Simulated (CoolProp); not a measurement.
CHF3 (R23) at 293.15 K and 0.904 MPa flows at 2.4 m/s in a round tube of 100 mm bore and 45 µm roughness, fully developed (64/Re and Nu = 3.66 if laminar; Colebrook and Gnielinski if turbulent). Each further row changes one setting.

Model: reference Helmholtz-energy equation of state, Penoncello 2003, in CoolProp.

```json
[
 {"case": "as stated", "Reynolds number": "___", "Darcy friction factor": "___", "pressure drop (Pa/m)": "14.1", "heat-transfer coefficient (W/(m² K))": "128", "mass flow (kg/h)": "1910"},
 {"case": "velocity 4.8 m/s", "Reynolds number": "915000", "Darcy friction factor": "0.0169", "pressure drop (Pa/m)": "___", "heat-transfer coefficient (W/(m² K))": "___", "mass flow (kg/h)": "3820"},
 {"case": "diameter 200 mm", "Reynolds number": "915000", "Darcy friction factor": "0.0150", "pressure drop (Pa/m)": "6.08", "heat-transfer coefficient (W/(m² K))": "110", "mass flow (kg/h)": "7630"}
]
```

Q: What belongs in the gaps?

A: 
- as stated, Reynolds number: 457000
- as stated, Darcy friction factor: 0.0174
- velocity 4.8 m/s, pressure drop (Pa/m): 54.8
- velocity 4.8 m/s, heat-transfer coefficient (W/(m² K)): 248

Viscosity comes from a separate model (Shan 2000). Thermal conductivity comes from a separate model (Shan 2000).
